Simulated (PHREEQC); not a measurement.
Na2CO3 is added in steps, without added water, to 1 kg of water holding 0.038 mol/kgw KF, 0.0012 mol/kgw K3PO4 and 4.4e-05 mol/kgw KNO3, at 20 °C. Oxygen alone is held at its pressure in air (log pO2 = -0.68). The system is closed to CO2. Solids allowed: Nahcolite, Natron. Others were left out.

Base run: PHREEQC, ion-association model, wateq4f.dat. Each further column changes one thing. The table gives PO4-3 (mol/kgw).

| Na2CO3 added (mol) | base | diluted 2-fold with water | KF from 0.038 to 0.0418 mol/kgw | KNO3 from 4.4e-05 to 4.4e-06 mol/kgw | no solid may form |
|---|---|---|---|---|---|
| 0 | 0.000133 | 3.25e-5 | 0.000135 | 0.000133 | 0.000133 |
| 0.015 | 0.000232 | 9.34e-5 | 0.000234 | 0.000232 | 0.000232 |
| 0.035 | 0.000300 | [?] | 0.000302 | 0.000300 | 0.000300 |
| 0.05 | 0.000336 | 0.000151 | 0.000338 | 0.000336 | 0.000336 |
| 0.065 | 0.000365 | 0.000167 | 0.000366 | 0.000365 | 0.000365 |
| 0.085 | 0.000396 | 0.000184 | 0.000397 | 0.000396 | 0.000396 |
| 0.1 | 0.000416 | [?] | 0.000417 | 0.000416 | 0.000416 |
| 0.115 | 0.000433 | 0.000204 | 0.000434 | 0.000433 | 0.000433 |
| 0.135 | 0.000453 | [?] | 0.000454 | 0.000453 | 0.000453 |
| 0.15 | 0.000466 | [?] | 0.000467 | 0.000466 | 0.000466 |
| 0.165 | 0.000478 | [?] | 0.000479 | 0.000478 | 0.000478 |
| 0.185 | 0.000492 | [?] | 0.000493 | 0.000492 | 0.000492 |
| 0.2 | 0.000502 | [?] | 0.000503 | 0.000502 | 0.000502 |

What belongs in the gaps?


- 0.035, diluted 2-fold with water: 0.000131
- 0.1, diluted 2-fold with water: 0.000194
- 0.135, diluted 2-fold with water: 0.000214
- 0.15, diluted 2-fold with water: 0.000222
- 0.165, diluted 2-fold with water: 0.000228
- 0.185, diluted 2-fold with water: 0.000236
- 0.2, diluted 2-fold with water: 0.000241

H3PO4, which wateq4f.dat lacks, is added to it with the constant of phreeqc.dat.
